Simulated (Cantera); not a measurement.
Mixture: C₂H₄ : O₂ : N₂ = 1 : 1.43 : 5.37 (molar parts), equivalence ratio 2.1, at 7.50 atm, adiabatic and at constant volume. Ignition delay is the time to a rise of 400 K.

Cantera simulation using GRI-Mech 3.0 (53 species, 325 reactions); the numbers are that mechanism's predictions, not measurements. GRI-Mech 3.0 was tuned for natural gas; its chemistry of ethylene as a main component is partial and can be far from experiment.

Problem. What does this change do: 0.13 parts H2 added?

Solution. 
```csv
quantity,before,after
delay at 1200 K,0.898 ms,0.302 ms
delay at 1250 K,0.257 ms,0.109 ms
delay at 1300 K,84.9 µs,41.2 µs
delay at 1350 K,32.2 µs,18.0 µs
delay at 1400 K,14.6 µs,9.48 µs
delay at 1450 K,8.19 µs,5.92 µs
apparent activation energy between 1350 and 1450 K,220 kJ/mol,180 kJ/mol
```

Problem. What does this change do: O2 1.43 to 1.9 parts?

Solution. 
```
quantity                                                before       after
--------------------------------------------------  ----------  ----------
delay at 1200 K                                       0.898 ms    0.789 ms
delay at 1250 K                                       0.257 ms    0.233 ms
delay at 1300 K                                        84.9 µs     79.1 µs
delay at 1350 K                                        32.2 µs     30.4 µs
delay at 1400 K                                        14.6 µs     13.8 µs
delay at 1450 K                                        8.19 µs     7.76 µs
apparent activation energy between 1350 and 1450 K  220 kJ/mol  220 kJ/mol
```

Problem. What does this change do: N2 5.37 to 10 parts?

Solution. 
```csv
quantity,before,after
delay at 1200 K,0.898 ms,1.10 ms
delay at 1250 K,0.257 ms,0.308 ms
delay at 1300 K,84.9 µs,98.5 µs
delay at 1350 K,32.2 µs,36.2 µs
delay at 1400 K,14.6 µs,17.0 µs
delay at 1450 K,8.19 µs,10.1 µs
apparent activation energy between 1350 and 1450 K,220 kJ/mol,210 kJ/mol
```
